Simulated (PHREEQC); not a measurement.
Ca(OH)2 is added in steps, without added water, to 1 kg of water holding 2.7 mmol/kgw CaCl2, 0.57 mmol/kgw Na2HPO4 and 0.00021 mmol/kgw H4SiO4, at 25 °C. O2 is buffered at 0.21 atm. CO2 from the air is kept out. The run lets Portlandite, Hydroxyapatite, Quartz, Halite precipitate or redissolve, and no other solid.

Base run: PHREEQC, ion-association model, wateq4f.dat. Each further column changes one thing. The table gives H3SiO4- (mol/kgw).

```tsv
Ca(OH)2 added (mol)	base	temperature from 25 to 75 °C	CaCl2 replaced by CaSO4 at the same molality	Na2HPO4 left out	no solid may form
0	4.65e-11	[?]	[?]	3.33e-10	2.92e-9
0.0001106	5.48e-11	5.35e-11	6.43e-11	1.59e-7	1.94e-8
0.0001844	6.38e-11	6.19e-11	[?]	1.76e-7	[?]
0.000295	9.45e-11	9.05e-11	1.12e-10	1.87e-7	[?]
0.0004056	8.90e-8	2.58e-8	8.92e-8	1.92e-7	1.66e-7
0.0004794	1.55e-7	7.40e-8	1.56e-7	1.94e-7	1.79e-7
0.00059	1.80e-7	1.12e-7	1.80e-7	1.96e-7	1.88e-7
```

Complete the blanks.


- 0, temperature from 25 to 75 °C: 4.56e-11
- 0, CaCl2 replaced by CaSO4 at the same molality: 5.44e-11
- 0.0001844, CaCl2 replaced by CaSO4 at the same molality: 7.50e-11
- 0.0001844, no solid may form: 4.35e-8
- 0.000295, no solid may form: 1.16e-7

H3PO4, which wateq4f.dat lacks, is added to it with the constant of phreeqc.dat. Away from 25 °C the constants follow the database's enthalpies or fits; those with neither stay at their 25 °C values.  In at least one series the solution becomes supersaturated in solids that the run did not let form, among them Hydroxyapatite. Solids allowed in the column 'CaCl2 replaced by CaSO4 at the same molality': Gypsum, Portlandite, Hydroxyapatite, Quartz, Mirabilite. Solids allowed in the column 'Na2HPO4 left out': Portlandite, Quartz.
